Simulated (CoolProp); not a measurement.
A single-stage vapour-compression cycle with the fluid: evaporating at 233.15 K (dew point), condensing at 288.15 K (bubble point), superheat 10 K, subcooling 2 K, compressor efficiency 0.9, no pressure losses. The same conditions are run with several fluids, on thermodynamics alone (safety and materials aside).

Computed with CoolProp (reference Helmholtz-energy equation of state of each fluid (R1234yf: Lemmon 2022; R22: Kamei 1995; chlorine: Thol 2021; hydrogen sulfide: Lemmon 2006; carbonyl sulfide: Lemmon 2006; R1234ze(E): Thol 2016)).

```csv
fluid,cooling COP,pressure ratio,discharge temperature (K),refrigerating effect (kJ/kg),volumetric capacity (kJ/m³)
R1234yf,2.96,8.21,302.7,127,459
R22,3.05,7.50,343.3,179,831
chlorine,3.00,7.60,416.1,244,673
hydrogen sulfide,2.95,6.10,393.5,423,1900
carbonyl sulfide,3.04,6.25,366.3,242,1180
R1234ze(E),3.04,9.91,307.0,146,309
```
